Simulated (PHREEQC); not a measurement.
Synthetic water in mmol/kgw, 25 °C, pH 7.05, pe -0.1:

| constituent | mmol/kgw |
|---|---|
| Na | 1.69 |
| K | 0.0557 |
| Ca | 0.248 |
| Mg | 1.48 |
| Cl | 3.63 |
| S(6) | 0.061 |
| Alkalinity (meq/kgw) | 1.33 |
| Sr | 0.0346 |
| Ba | 0.0102 |
| Mn(2) | 0.0677 |
| Fe(2) | 0.0892 |

Valence states are taken as typed.

Model: ion-association model, phreeqc.dat, run in PHREEQC.

```tsv
quantity	before	after
CO2 (mol/kgw)	0.000236	0.000449
Fe+2 (mol/kgw)	8.01e-5	0.000149
Mn+2 (mol/kgw)	5.98e-5	0.000110
SO4-2 (mol/kgw)	5.02e-5	9.12e-5
CO3-2 (mol/kgw)	8.79e-7	1.88e-6
SI of Barite (BaSO4)	+0.24	+0.69
SI of Siderite (FeCO3)	+0.44	+0.94
```

Problem. What was changed between the two runs?
A. all concentrations times 2 at the same typed pH
B. pH from 7.05 to 8.05 at the same alkalinity
C. K from 0.0557 to 0.167 mmol/kgw
D. pH from 7.05 to 7.35 at the same alkalinity

Solution. A, all concentrations times 2 at the same typed pH

Precipitation was switched off in this run. Some of these states are supersaturated (in Rhodochrosite, Siderite, for instance).
